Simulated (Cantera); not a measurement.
Feed: 1 mol CHF3, held at 100000 Pa.

Points: T (K) = 1423, 1623, 1823, 2023, 2223, 2423, 2623, 2823, 3023.

Cantera's Mixture.equilibrate('TP', solver="vcs", rtol=1e-11, max_steps=5000) on the NASA tables stopped like this:

```
ERROR: FAILURE its = 5001!

*******************************************************************************
CanteraError thrown by MultiPhase::equilibrate:
VCS solver failed. Return code: -1
*******************************************************************************
```

Problem. What got this run through?

Solution. One answer among several that fit: The failure is numerical, not chemical. The same input converged with solver="gibbs", rtol=1e-10, max_steps=50000, and the result passed a check of the equilibrium conditions:
```
log10 of partial pressures in bar; condensed amounts in mol
       T/K        HF       CF4       CF2         F        CF       CF3     C(gr)
      1423    -0.176    -0.477    -5.135    -6.421   -10.521    -5.289       0.5
      1623    -0.176    -0.477    -3.872    -4.989    -8.329    -4.264    0.4999
      1823    -0.176    -0.479    -2.892    -3.870    -6.622    -3.467    0.4989
      2023    -0.178    -0.486    -2.114    -2.974    -5.259    -2.835     0.494
      2223    -0.186    -0.516    -1.491    -2.245    -4.151    -2.336    0.4756
      2423    -0.207    -0.606    -1.008    -1.653    -3.245    -1.971    0.4248
      2623    -0.252    -0.837    -0.678    -1.188    -2.518    -1.778    0.3297
      2823    -0.309    -1.304    -0.532    -0.857    -1.964    -1.816    0.2463
      3023    -0.354    -1.996    -0.550    -0.641    -1.558    -2.065     0.255
```

The gas is ideal and each condensed phase is pure. The tables' values for C2F4 are old estimates; treat these amounts as uncertain. Gases not in the tables: C2F6 and larger saturated fluorocarbons.
